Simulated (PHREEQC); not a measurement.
PHREEQC input (ion-association model, wateq4f.dat):

```
SOLUTION 1
  temp 25
  units mmol/kgw
  pH 7 charge
  N(5) 4
  Cu(2) 2
END
```

Output (species under 1e-08 mol/kgw left out):

```
Initial solution 1.

-----------------------------Solution composition------------------------------

	Elements           Molality       Moles

	Cu(2)             2.000e-03   2.000e-03
	N(5)              4.000e-03   4.000e-03

----------------------------Description of solution----------------------------

                                       pH  =   5.131      Charge balance
                                       pe  =   4.000
                        Activity of water  =   1.000
                 Ionic strength (mol/kgw)  =   5.995e-03
                       Mass of water (kg)  =   1.000e+00
                 Total alkalinity (eq/kg)  =   1.463e-15
                       Temperature (°C)  =  25.00
                  Electrical balance (eq)  =   2.665e-15
 Percent error, 100*(Cat-|An|)/(Cat+|An|)  =   0.00
                               Iterations  =  10
                                  Total H  = 1.110124e+02
                                  Total O  = 5.551822e+01

----------------------------Distribution of species----------------------------

                                               Log       Log       Log    mole V
   Species          Molality    Activity  Molality  Activity     Gamma  cm³/mol

   H+              7.955e-06   7.388e-06    -5.099    -5.131    -0.032      0.00
   H2O             5.551e+01   9.999e-01     1.744    -0.000     0.000     18.07
Cu(2)         2.000e-03
   Cu+2            1.993e-03   1.453e-03    -2.701    -2.838    -0.137     (0)
   Cu2(OH)2+2      2.353e-06   1.693e-06    -5.628    -5.771    -0.143     (0)
   CuOH+           2.136e-06   1.967e-06    -5.670    -5.706    -0.036     (0)
   Cu(OH)2         5.555e-07   5.563e-07    -6.255    -6.255     0.001     (0)
N(5)          4.000e-03
   NO3-            4.000e-03   3.676e-03    -2.398    -2.435    -0.037     (0)

------------------------------Saturation indices-------------------------------

  Phase               SI** log IAP   log K(298 K,   1 atm)

  Cu(OH)2          -1.21      7.43    8.64  Cu(OH)2
  Cu2(OH)3NO3      -1.96      7.28    9.24  Cu2(OH)3NO3
  H2(g)           -18.26    -21.41   -3.15  H2
  H2O(g)           -1.51     -0.00    1.51  H2O
  O2(g)           -46.66    -49.55   -2.89  O2
  Tenorite         -0.19      7.43    7.62  CuO

**For a gas, SI = log10(fugacity). Fugacity = pressure * phi / 1 atm.
  For ideal gases, phi = 1.
```

No solid was allowed to form. Rows of some solids may be left out of the saturation table. The pe isn't typed and stays at its default of 4, so the indices of metals, sulfur and redox gases mean little.
